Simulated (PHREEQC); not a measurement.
Part of a PHREEQC output (ion-association model, phreeqc.dat) (species under 1e-09 mol/kgw left out):

```
Initial solution 1.

-----------------------------Solution composition------------------------------

	Elements           Molality       Moles

	F                 1.213e-02   1.213e-02
	P                 2.300e-04   2.300e-04
	Tma               1.300e-04   1.300e-04

----------------------------Description of solution----------------------------

                                       pH  =   2.527      Charge balance
                                       pe  =   4.000
    Specific Conductance (µS/cm,   5°C)  = 713
                        Density (g/cm³)  =   1.00013
                               Volume (L)  =   1.00014
                        Activity of water  =   1.000
                 Ionic strength (mol/kgw)  =   3.272e-03
                       Mass of water (kg)  =   1.000e+00
                 Total alkalinity (eq/kg)  =  -1.223e-02
                       Temperature (°C)  =   5.00
                  Electrical balance (eq)  =  -1.245e-15
 Percent error, 100*(Cat-|An|)/(Cat+|An|)  =  -0.00
                               Iterations  =   8
                                  Total H  = 1.110251e+02
                                  Total O  = 5.550714e+01

----------------------------Distribution of species----------------------------

                                               Log       Log       Log    mole V
   Species          Molality    Activity  Molality  Activity     Gamma  cm³/mol

   H+              3.142e-03   2.971e-03    -2.503    -2.527    -0.024      0.00
   H2O             5.551e+01   9.997e-01     1.744    -0.000     0.000     18.02
F             1.213e-02
   HF              8.948e-03   8.955e-03    -2.048    -2.048     0.000     11.23
   F-              3.013e-03   2.835e-03    -2.521    -2.547    -0.027     -1.91
   HF2-            8.404e-05   7.911e-05    -4.076    -4.102    -0.026     20.60
P             2.300e-04
   H2PO4-          1.744e-04   1.643e-04    -3.759    -3.784    -0.026     33.63
   H3PO4           5.564e-05   5.568e-05    -4.255    -4.254     0.000     45.90
   HPO4-2          3.864e-09   3.045e-09    -8.413    -8.516    -0.103      7.09
Tma           1.300e-04
   Tma+            1.300e-04   1.224e-04    -3.886    -3.912    -0.026     (0)

------------------------------Saturation indices-------------------------------

  Phase               SI** log IAP   log K(278 K,   1 atm)

  H2(g)           -13.08    -16.11   -3.03  H2
  H2O(g)           -2.06     -0.00    2.06  H2O
  O2(g)           -64.36    -67.08   -2.71  O2

**For a gas, SI = log10(fugacity). Fugacity = pressure * phi / 1 atm.
  For ideal gases, phi = 1.
```

Task: What share of the F does its main species hold, and what mean charge does dissolved F carry?

Result: HF holds 74 % of the F; over all its species the charge per F is -0.26.

Precipitation was switched off in this run. (CH3)4N+ isn't in the database: it is added as a free cation with an ion size of 4 Å. At this temperature some constants are extrapolated from 25 °C, and those without enthalpy data are left unchanged. Rows of some solids may be left out of the saturation table. The pe isn't typed and stays at its default of 4, so the indices of metals, sulfur and redox gases mean little. The printed conductance leaves out ions that have no diffusion coefficient in the database. Solids whose constants lack an enthalpy keep their 25 °C log K in the table.
